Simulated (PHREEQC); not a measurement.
**Brackish or sea water (model solution)**

A made-up water analysis in mg/kgw, 25 °C, pH 6.44, pe 9.8: Na 4570; K 134; Ca 7.2; Mg 630; Cl 8630; S(6) as SO4 162; Alkalinity as HCO3 0.433; O(0) (dissolved oxygen) 8.32; Zn 39.7.

Valence states are taken as typed.

All values are PHREEQC results (ion-association model, wateq4f.dat), not measurements.

### Question
Give the saturation index SI = log(IAP/K) of ZnCO3:H2O (ZnCO3:H2O), Epsomite (MgSO4:7H2O), before anything precipitates. Which could form?

### Answer
ZnCO3:H2O -3.01; Epsomite -3.57. All of them are undersaturated. (pH 6.44.)

A positive SI says that a solid can form, not how fast.
